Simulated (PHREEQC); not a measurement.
Consider water at 25 °C with 0.053 mol/kgw BaCl2, 8.9e-05 mol/kgw Na2SO4 and 2.6e-07 mol/kgw H4SiO4. Closed to the air; pH follows from the charge balance.

All values are PHREEQC results (ion-association model, phreeqc.dat), not measurements.

**Question.** Give the saturation index SI = log(IAP/K) of Chalcedony (SiO2), Barite (BaSO4), Quartz (SiO2), SiO2(a) (SiO2), before anything precipitates. Which could form?

**Answer.** Chalcedony -3.02; Barite +2.96; Quartz -2.59; SiO2(a) -3.86. Supersaturated: Barite.
